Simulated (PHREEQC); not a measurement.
PHREEQC input (ion-association model, wateq4f.dat):

```
SOLUTION 1
  temp 25
  units mmol/kgw
  pH 7 charge
  N(5) 50
  Pb 25
  Cl 3.4
  Ca 1.1
  F 0.13
  Na 1.33
END
```

Output (species under 1e-10 mol/kgw left out):

```
Initial solution 1.

-----------------------------Solution composition------------------------------

	Elements           Molality       Moles

	Ca                1.100e-03   1.100e-03
	Cl                3.400e-03   3.400e-03
	F                 1.300e-04   1.300e-04
	N(5)              5.000e-02   5.000e-02
	Na                1.330e-03   1.330e-03
	Pb                2.500e-02   2.500e-02

----------------------------Description of solution----------------------------

                                       pH  =   4.766      Charge balance
                                       pe  =   4.000
                        Activity of water  =   0.999
                 Ionic strength (mol/kgw)  =   6.771e-02
                       Mass of water (kg)  =   1.000e+00
                 Total alkalinity (eq/kg)  =  -1.645e-16
                       Temperature (°C)  =  25.00
                  Electrical balance (eq)  =  -2.321e-15
 Percent error, 100*(Cat-|An|)/(Cat+|An|)  =  -0.00
                               Iterations  =   7
                                  Total H  = 1.110125e+02
                                  Total O  = 5.565624e+01

----------------------------Distribution of species----------------------------

                                               Log       Log       Log    mole V
   Species          Molality    Activity  Molality  Activity     Gamma  cm³/mol

   H+              2.039e-05   1.715e-05    -4.691    -4.766    -0.075      0.00
   OH-             7.374e-10   5.828e-10    -9.132    -9.234    -0.102     (0)
   H2O             5.551e+01   9.987e-01     1.744    -0.001     0.000     18.07
Ca            1.100e-03
   Ca+2            1.100e-03   4.792e-04    -2.959    -3.320    -0.361     (0)
   CaF+            4.537e-07   3.685e-07    -6.343    -6.434    -0.090     (0)
Cl            3.400e-03
   Cl-             2.590e-03   2.052e-03    -2.587    -2.688    -0.101     (0)
   PbCl+           8.059e-04   6.476e-04    -3.094    -3.189    -0.095     (0)
   PbCl2           2.073e-06   2.106e-06    -5.683    -5.677     0.007     (0)
   PbCl3-          4.271e-09   3.433e-09    -8.369    -8.464    -0.095     (0)
F             1.300e-04
   F-              1.117e-04   8.830e-05    -3.952    -4.054    -0.102     (0)
   PbF+            1.549e-05   1.245e-05    -4.810    -4.905    -0.095     (0)
   HF              2.237e-06   2.272e-06    -5.650    -5.644     0.007     (0)
   CaF+            4.537e-07   3.685e-07    -6.343    -6.434    -0.090     (0)
   NaF             5.361e-08   5.445e-08    -7.271    -7.264     0.007     (0)
   PbF2            2.210e-08   2.244e-08    -7.656    -7.649     0.007     (0)
   HF2-            9.738e-10   7.697e-10    -9.012    -9.114    -0.102     (0)
N(5)          5.000e-02
   NO3-            4.487e-02   3.518e-02    -1.348    -1.454    -0.106     (0)
   PbNO3+          5.133e-03   4.125e-03    -2.290    -2.385    -0.095     (0)
Na            1.330e-03
   Na+             1.330e-03   1.072e-03    -2.876    -2.970    -0.094     (0)
   NaF             5.361e-08   5.445e-08    -7.271    -7.264     0.007     (0)
Pb            2.500e-02
   Pb+2            1.901e-02   7.928e-03    -1.721    -2.101    -0.380     (0)
   PbNO3+          5.133e-03   4.125e-03    -2.290    -2.385    -0.095     (0)
   PbCl+           8.059e-04   6.476e-04    -3.094    -3.189    -0.095     (0)
   PbF+            1.549e-05   1.245e-05    -4.810    -4.905    -0.095     (0)
   Pb2OH+3         1.143e-05   1.597e-06    -4.942    -5.797    -0.855     (0)
   PbOH+           1.120e-05   8.999e-06    -4.951    -5.046    -0.095     (0)
   PbCl2           2.073e-06   2.106e-06    -5.683    -5.677     0.007     (0)
   PbF2            2.210e-08   2.244e-08    -7.656    -7.649     0.007     (0)
   PbCl3-          4.271e-09   3.433e-09    -8.369    -8.464    -0.095     (0)
   Pb(OH)2         2.007e-10   2.038e-10    -9.698    -9.691     0.007     (0)

------------------------------Saturation indices-------------------------------

  Phase               SI** log IAP   log K(298 K,   1 atm)

  Cotunnite        -2.71     -7.48   -4.77  PbCl2
  Fluorite         -0.83    -11.43  -10.60  CaF2
  H2(g)           -17.53    -20.68   -3.15  H2
  H2O(g)           -1.51     -0.00    1.51  H2O
  Halite           -7.24     -5.66    1.58  NaCl
  Litharge         -5.29      7.43   12.72  PbO
  Massicot         -5.48      7.43   12.91  PbO
  Matlockite        0.59     -8.84   -9.43  PbClF
  Minium          -33.87     39.82   73.69  Pb3O4
  O2(g)           -48.13    -51.02   -2.89  O2
  Pb(OH)2          -0.72      7.43    8.15  Pb(OH)2
  Pb2O(OH)2       -11.34     14.86   26.20  PbO:Pb(OH)2
  Pb2O3           -28.65     32.39   61.04  Pb2O3
  PbF2             -2.77    -10.21   -7.44  PbF2
  PbMetal         -14.37    -10.10    4.27  Pb
  PbO:0.3H2O       -5.55      7.43   12.98  PbO:0.33H2O
  Plattnerite     -24.34     24.96   49.30  PbO2
  Portlandite     -16.59      6.21   22.80  Ca(OH)2

**For a gas, SI = log10(fugacity). Fugacity = pressure * phi / 1 atm.
  For ideal gases, phi = 1.
```

Precipitation was switched off in this run. The solution is supersaturated, for example in Matlockite, so a real one may precipitate; this is no full list. Complexes and solids missing from the database can't appear. Rows of some solids may be left out of the saturation table. The pe isn't typed and stays at its default of 4, so the indices of metals, sulfur and redox gases mean little.
